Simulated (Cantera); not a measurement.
Predominance diagram of Ti at 1300 K against the partial pressures of O2 and CO (log10, bar). Source: NASA polynomial tables (part measured, part estimated), evaluated in Cantera. Candidates: Ti(β), TiC(s), TiO(s), TiO2(rutile), Ti2O3(s), Ti3O5(s), Ti4O7(s). Only these pure phases compete in this equilibrium. TiC, TiO: taken at fixed stoichiometry. Not in the tables: Magnéli phases beyond Ti4O7, TiC-TiO solid solutions.

```
log p(CO) \ log p(O2)
        columns: -30, -28.1, -26.2, -24.4, -22.5, -20.6, -18.8, -16.9, -15, -13.1, -11.2, -9.4, -7.5, -5.6, -3.8, -1.9, 0
      1  A A A A A A A A B A A A A A A A A
     -1  A A A A A A B B B B B A A A A A A
     -3  A A A A C D B B B B B B B A A A A
     -5  A E E C C D B B B B B B B B B B A
     -7  E E E C C D B B B B B B B B B B B
     -9  E F C C C D B B B B B B B B B B B
    -11  F F C C C D B B B B B B B B B B B
    -13  F F C C C D B B B B B B B B B B B
    -15  F F C C C D B B B B B B B B B B B
    -17  F F C C C D B B B B B B B B B B B
    -19  F F C C C D B B B B B B B B B B B
```

A: out of reach (another gas would pass 10 bar, or a non-metal would condense); B: TiO2(rutile); C: Ti2O3(s); D: Ti3O5(s); E: TiC(s); F: TiO(s).
